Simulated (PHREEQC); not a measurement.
A solution holds 0.011 mol HF, 0.075 mol NaF and 1.2e-05 mol H4SiO4 per kg of water, at 80 °C. Closed to the air; pH follows from the charge balance.

Model: ion-association model, phreeqc.dat, run in PHREEQC.

Problem. Give the saturation index SI = log(IAP/K) of Chalcedony (SiO2), SiO2(a) (SiO2), Quartz (SiO2), before anything precipitates. Which could form?

Solution. Chalcedony -5.26; SiO2(a) -5.94; Quartz -4.97. All of them are undersaturated. (pH 4.45.)

At this temperature some constants are extrapolated from 25 °C, and those without enthalpy data are left unchanged. SiF6-2 is the database's only silicon fluoride.
